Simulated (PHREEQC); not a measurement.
A made-up water analysis in mg/L, 25 °C, pH 6.29, pe 8.5:

```tsv
constituent	mg/L
Na	211
K	44.4
Ca	188
Mg	67.5
Cl	116
S(6) as SO4	930
Alkalinity as HCO3	157
N(5) as NO3	3.75
Cd	11.7
Ba	2.75
Cu(2)	13.3
Br	1.21
```

Valence states are taken as typed.

Model: ion-association model, wateq4f.dat, run in PHREEQC.

No solid was allowed to form.

Question: What ionic strength does the model give?

Answer: ionic strength 0.0333 mol/kgw.

Question: In which forms is Cd present?

Answer: Cd+2 56 %, CdSO4 30 %, CdCl+ 8.8 %, Cd(SO4)2-2 2.5 %, CdHCO3+ 2.1 % of the Cd.

Saturation is exceeded, for instance for Barite, Malachite; the values hold only as long as no solid forms.
